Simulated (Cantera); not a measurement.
## Thermodynamics of titanium nitride, carbide and oxide coatings, feed Ti(NMe2)4 + H2 + CH4

Input: 1 mol Ti(NMe2)4, a varied amount of H2, 5.8 mol CH4, equilibrated at 26.0 mbar.

Equilibrium computed with Cantera from the NASA thermochemical tables; the gas is ideal and each condensed phase is pure. Candidate condensed phases: C, C6H6, C7H8, C8H18, Ti, TiC, TiN; 93 gas species. The feed counts by its element totals alone. Mutual solubility and eutectic melting of coexisting phases are not modelled. TiN, TiC: taken at fixed stoichiometry. Condensed phases not in the tables: solid solutions among these carbides, nitrides and lower oxides. The numbers say what is thermodynamically allowed, not how fast it happens.

Stable condensed phases:

```
T in °C \ n(H2) in mol
         4.5 9.4  14  19  24  29  34  39  44  48  53  58
   1200    A   A   A   A   A   A   A   A   A   A   A   A
   1150    A   A   A   A   A   A   A   A   A   A   A   A
   1100    B   B   B   C   C   C   A   A   A   A   A   A
   1050    B   B   B   B   B   B   B   B   B   B   B   B
   1000    B   B   B   B   B   B   B   B   B   B   B   B
    950    B   B   B   B   B   B   B   B   B   B   B   B
    900    B   B   B   B   B   B   B   B   B   B   B   B
    850    B   B   B   B   B   B   B   B   B   B   B   B
    800    B   B   B   B   B   B   B   B   B   B   B   B
```

A: C + TiC; B: C + TiN; C: C + TiC + TiN.
